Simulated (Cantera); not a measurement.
Feed: 1 mol Ti(NMe2)4, 0.18 mol H2O, at 90.0 Torr.

These are equilibrium values from Cantera (NASA tables, ideal gas, pure condensed phases), not measurements of a reactor. Candidate condensed phases: C, C6H6, C7H8, C8H18, H2O, Ti, TiC, TiN, TiO, TiO2, Ti2O3, Ti3O5, Ti4O7; 139 gas species. The feed counts by its element totals alone. Mutual solubility and eutectic melting of coexisting phases are not modelled. TiN, TiC: taken at fixed stoichiometry. Condensed phases not in the tables: Magnéli phases beyond Ti4O7, solid solutions among these carbides, nitrides and lower oxides. The numbers say what is thermodynamically allowed, not how fast it happens.

log p: log10 of the partial pressure in bar; n: condensed amount in mol.

```tsv
T (°C)	log p H2	log p N2	log p CO	log p CH4	log p HCN	log p H	log p H2O	n C(graphite)	n TiN(s)	n TiO2(rutile)	n Ti4O7(s)	n TiC(s)
750	-0.98	-1.87	-3.36	-3.08	-6.55	-8.87	-4.90	7.86	0.936	0.0642	0	0
800	-0.98	-1.88	-2.93	-3.29	-6.24	-8.34	-4.79	7.81	0.976	0	0.00605	0
850	-0.98	-1.89	-2.81	-3.49	-5.96	-7.86	-4.97	7.78	1.00	0	0	0
900	-0.98	-1.89	-2.81	-3.67	-5.69	-7.42	-5.24	7.80	1.00	0	0	0
950	-0.98	-1.89	-2.81	-3.83	-5.45	-7.01	-5.48	7.80	1.00	0	0	0
1000	-0.98	-1.89	-2.81	-3.98	-5.23	-6.64	-5.71	7.81	1.00	0	0	0
1050	-0.98	-1.89	-2.81	-4.12	-5.02	-6.29	-5.92	7.81	1.00	0	0	0
1100	-0.98	-1.89	-2.81	___	___	___	___	7.81	1.00	0	0	0
1150	-0.98	-1.89	-2.81	-4.37	-4.66	-5.67	-6.30	7.81	1.00	0	0	0
1200	-0.98	-1.89	-2.81	-4.49	-4.49	-5.39	-6.46	7.81	1.00	0	0	0
1250	-0.98	-1.89	-2.81	___	___	___	___	7.81	1.00	0	0	0
1300	-0.99	-1.78	-2.82	-4.72	-4.15	-4.89	-6.80	6.81	0	0	0	1.00
1350	-0.99	-1.78	-2.82	-4.81	-4.01	-4.66	-6.94	6.81	0	0	0	1.00
```

Question: Fill in the missing entries.

Answer: 
- 1250, log p CH4: -4.59
- 1250, log p HCN: -4.34
- 1250, log p H: -5.12
- 1250, log p H2O: -6.62
- 1100, log p CH4: -4.25
- 1100, log p HCN: -4.83
- 1100, log p H: -5.97
- 1100, log p H2O: -6.11
